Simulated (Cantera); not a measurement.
A closed system holds: 1 mol Ti(NMe₂)₄, 0.12 mol CH₄, held at 1473.15 K and 1.50 mbar.

Method: chemical equilibrium by Gibbs-energy minimisation in Cantera with the NASA 1993 tables (ideal gas, pure condensed phases). Candidate condensed phases: C, C₆H₆, C₇H₈, C₈H₁₈, Ti, TiC, TiN; 93 gas species. The feed counts by its element totals alone. TiC: taken at fixed stoichiometry. Equilibrium is a limit: real reactors are often held back by kinetics, nucleation or transport.

Problem. What is the equilibrium state?

Solution. 
```json
{
  "x(H₂)": "0.859",
  "x(N₂)": "0.140",
  "x(H)": "0.000303",
  "x(HCN)": "0.000303",
  "x(C₂H₂ (acetylene))": "5.60e-6",
  "x(HNC)": "4.67e-6",
  "x(CH₄)": "3.25e-6",
  "n(C(graphite))": "7.12 mol",
  "n(TiC(s))": "1.00 mol",
  "gas_amount": "14.24 mol",
  "log10 activity of Ti(β) (absent)": "-5.90"
}
```
